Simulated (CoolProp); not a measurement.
Vapour-liquid equilibrium of R125 (1) + CF3OCH3 (HFE-143m) (2) at 256.4 K; x and y are mole fractions of (1).

Values from CoolProp's multi-fluid Helmholtz-energy mixture model, Lemmon 2005 and Akasaka 2012; pair parameters Bell 2016.

```csv
x,"bubble pressure, mixture model (MPa)","bubble pressure, Raoult's law (MPa)","y, mixture model","y, Raoult's law"
0.05,0.1459,0.1476,0.115,0.129
0.15,0.1679,0.1721,0.306,0.331
0.25,0.1910,0.1966,0.458,0.484
0.35,0.2149,0.2211,0.580,0.602
0.45,0.2394,0.2456,0.679,0.697
0.55,0.2644,0.2700,0.760,0.774
0.65,0.2897,0.2945,0.828,0.839
0.75,0.3152,0.3190,0.886,0.894
0.85,0.3410,0.3435,0.936,0.941
0.95,0.3671,0.3680,0.980,0.982
```

The largest gap from Raoult's law is -2.8 % in bubble pressure, at x = 0.25. No azeotrope shows between x = 0.05 and 0.95.

Pair parameters are fitted to limited data, so mixtures are less certain than the pure fluids.
